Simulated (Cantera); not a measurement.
An adiabatic, constant-volume homogeneous reactor starts with C2H4 : O2 : N2 = 1 : 9.68 : 36.4 (molar parts), at 1523 K and 1350 Torr. Integrator tolerance rtol = 1e-08.

Computed with Cantera and GRI-Mech 3.0 (53 species, 325 reactions). GRI-Mech 3.0 was tuned for natural gas; its chemistry of ethylene as a main component is partial and can be far from experiment.

Problem. What does this change do: O2 9.68 to 7.7 parts?

Solution. 
```csv
quantity,before,after
time of steepest temperature rise,26.5 µs,27.4 µs
temperature at 0.200 s,2382 K,2418 K
equilibrium temperature,2382 K,2418 K
x(C2H4) at 0.200 s,<1e-12 (gas-phase equilibrium <1e-12),<1e-12 (gas-phase equilibrium <1e-12)
x(O2) at 0.200 s,0.133 (gas-phase equilibrium 0.133),0.0962 (gas-phase equilibrium 0.0962)
x(CH3) at 0.200 s,<1e-12 (gas-phase equilibrium <1e-12),<1e-12 (gas-phase equilibrium <1e-12)
x(CH2CO) at 0.200 s,<1e-12 (gas-phase equilibrium <1e-12),<1e-12 (gas-phase equilibrium <1e-12)
x(H2O2) at 0.200 s,1.32e-7 (gas-phase equilibrium 1.32e-7),1.28e-7 (gas-phase equilibrium 1.28e-7)
```
